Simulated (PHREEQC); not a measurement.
Model water analysis in mg/kgw, 90 °C, pH 7.58, pe 0.3:

```
constituent         mg/kgw
------------------  ------
Na                    3980
K                      153
Ca                     210
Mg                     110
Cl                    5240
S(6) as SO4           2560
Alkalinity as HCO3    10.8
Si as SiO2            56.1
Br                    40.7
Ba                    2.75
```

Valence states are taken as typed.

Equilibrium calculation in PHREEQC: ion-association model, wateq4f.dat.

Problem. Give the saturation index SI = log(IAP/K) of Magnesite (MgCO3), Quartz (SiO2), Nahcolite (NaHCO3), Chalcedony (SiO2), before anything precipitates. Which could form?

Solution. Magnesite -1.17; Quartz +0.17; Nahcolite -5.11; Chalcedony -0.09. Supersaturated: Quartz. (pH 7.58.)

Constants without temperature data keep their 25 °C values here.
